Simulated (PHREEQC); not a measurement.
Part of a PHREEQC output (ion-association model, wateq4f.dat) (species under 1e-09 mol/kgw left out):

```
Initial solution 1.

-----------------------------Solution composition------------------------------

	Elements           Molality       Moles

	Ca                4.167e-03   4.167e-03
	Cl                7.672e-03   7.672e-03
	K                 1.230e-03   1.230e-03
	Mg                1.510e-03   1.510e-03
	Na                8.917e-03   8.917e-03
	O(0)              4.006e-05   4.006e-05
	P                 5.001e-05   5.001e-05
	S(6)              7.474e-03   7.474e-03

----------------------------Description of solution----------------------------

                                       pH  =   3.400
                                       pe  =   9.600
                        Activity of water  =   0.999
                 Ionic strength (mol/kgw)  =   2.770e-02
                       Mass of water (kg)  =   1.000e+00
                 Total alkalinity (eq/kg)  =  -7.246e-04
                       Temperature (°C)  =  55.00
                  Electrical balance (eq)  =  -4.463e-04
 Percent error, 100*(Cat-|An|)/(Cat+|An|)  =  -1.21
                               Iterations  =  10
                                  Total H  = 1.110133e+02
                                  Total O  = 5.553635e+01

---------------------------------Redox couples---------------------------------

	Redox couple             pe  Eh (volts)

	O(-2)/O(0)          14.6881      0.9563

----------------------------Distribution of species----------------------------

                                               Log       Log       Log    mole V
   Species          Molality    Activity  Molality  Activity     Gamma  cm³/mol

   H+              4.570e-04   3.981e-04    -3.340    -3.400    -0.060      0.00
   H2O             5.551e+01   9.995e-01     1.744    -0.000     0.000     18.28
Ca            4.167e-03
   Ca+2            3.030e-03   1.602e-03    -2.519    -2.795    -0.277     (0)
   CaSO4           1.129e-03   1.136e-03    -2.947    -2.945     0.003     (0)
   CaHSO4+         5.008e-06   4.237e-06    -5.300    -5.373    -0.073     (0)
   CaH2PO4+        2.973e-06   2.535e-06    -5.527    -5.596    -0.069     (0)
   CaHPO4          9.658e-09   9.720e-09    -8.015    -8.012     0.003     (0)
Cl            7.672e-03
   Cl-             7.672e-03   6.457e-03    -2.115    -2.190    -0.075     (0)
K             1.230e-03
   K+              1.193e-03   1.004e-03    -2.923    -2.998    -0.075     (0)
   KSO4-           3.670e-05   3.129e-05    -4.435    -4.505    -0.069     (0)
Mg            1.510e-03
   Mg+2            8.895e-04   4.778e-04    -3.051    -3.321    -0.270     (0)
   MgSO4           6.189e-04   6.228e-04    -3.208    -3.206     0.003     (0)
   MgH2PO4+        1.129e-06   9.632e-07    -5.947    -6.016    -0.069     (0)
   MgHPO4          3.896e-09   3.921e-09    -8.409    -8.407     0.003     (0)
Na            8.917e-03
   Na+             8.774e-03   7.442e-03    -2.057    -2.128    -0.071     (0)
   NaSO4-          1.433e-04   1.222e-04    -3.844    -3.913    -0.069     (0)
O(0)          4.006e-05
   O2              2.003e-05   2.016e-05    -4.698    -4.696     0.003     (0)
P             5.001e-05
   H2PO4-          4.293e-05   3.661e-05    -4.367    -4.436    -0.069     (0)
   CaH2PO4+        2.973e-06   2.535e-06    -5.527    -5.596    -0.069     (0)
   H3PO4           2.951e-06   2.970e-06    -5.530    -5.527     0.003     (0)
   MgH2PO4+        1.129e-06   9.632e-07    -5.947    -6.016    -0.069     (0)
   HPO4-2          1.272e-08   6.652e-09    -7.896    -8.177    -0.281     (0)
   CaHPO4          9.658e-09   9.720e-09    -8.015    -8.012     0.003     (0)
   MgHPO4          3.896e-09   3.921e-09    -8.409    -8.407     0.003     (0)
S(6)          7.474e-03
   SO4-2           5.282e-03   2.756e-03    -2.277    -2.560    -0.283     (0)
   CaSO4           1.129e-03   1.136e-03    -2.947    -2.945     0.003     (0)
   MgSO4           6.189e-04   6.228e-04    -3.208    -3.206     0.003     (0)
   HSO4-           2.597e-04   2.201e-04    -3.586    -3.657    -0.072     (0)
   NaSO4-          1.433e-04   1.222e-04    -3.844    -3.913    -0.069     (0)
   KSO4-           3.670e-05   3.129e-05    -4.435    -4.505    -0.069     (0)
   CaHSO4+         5.008e-06   4.237e-06    -5.300    -5.373    -0.073     (0)

------------------------------Saturation indices-------------------------------

  Phase               SI** log IAP   log K(328 K,   1 atm)

  Brucite         -11.55      3.48   15.02  Mg(OH)2
  Epsomite         -3.93     -5.88   -1.95  MgSO4:7H2O
  Gypsum           -0.72     -5.36   -4.64  CaSO4:2H2O
  H2(g)           -26.00    -29.27   -3.27  H2
  H2O(g)           -0.81     -0.00    0.80  H2O
  Halite           -5.96     -4.32    1.64  NaCl
  Hydroxyapatite  -19.06    -24.91   -5.84  Ca5(PO4)3OH
  Mirabilite       -6.98     -6.82    0.16  Na2SO4:10H2O
  O2(g)            -1.65     -4.70   -3.05  O2
  Portlandite     -16.72      4.00   20.72  Ca(OH)2
  Thenardite       -6.60     -6.82   -0.22  Na2SO4

**For a gas, SI = log10(fugacity). Fugacity = pressure * phi / 1 atm.
  For ideal gases, phi = 1.
```

Question: What share of the Na does its main species hold, and what mean charge does dissolved Na carry?

Answer: Na+ holds 98 % of the Na; over all its species the charge per Na is 0.97.

No solid was allowed to form. H3PO4, which wateq4f.dat lacks, is added to it with the constant of phreeqc.dat. Constants without temperature data keep their 25 °C values here. Rows of some solids may be left out of the saturation table. Solids whose constants lack an enthalpy keep their 25 °C log K in the table.
